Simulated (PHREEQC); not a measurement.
Predominance of As at 25 °C: total As 5e-05 mol/kgw, P 0.0047, in an inert sodium salt; pH is set by adding NaOH or an inert acid, and the ionic strength runs from 0.015 to 0.17 mol/kgw over the map. No CO2 enters from the air. The second axis is pe, inside the stability field of water, with full redox equilibrium. The run lets Arsenolite, As_native precipitate or redissolve, and no other solid.  Each point names the form that holds most of the As.

Computed with PHREEQC (ion-association model, wateq4f.dat).

### Question
At pe = -3, how does the predominant form change with pH (grid from 4 to 13, step 1)?

### Answer
As_native (solid) at pH 4 to 5; H3AsO3 (aq) at pH 6 to 8; HAsO4-2 at pH 9 to 11; AsO4-3 at pH 12 to 13.

### Question
At pe = 2, how does the predominant form change with pH (grid from 1 to 13, step 1)?

### Answer
H3AsO3 (aq) at pH 1 to 5; H2AsO4- at pH 6; HAsO4-2 at pH 7 to 11; AsO4-3 at pH 12 to 13.

Phases and species missing from the database can't appear, and slow reactions may keep a real system off this map. H3PO4, which wateq4f.dat lacks, is added to it with the constant of phreeqc.dat.
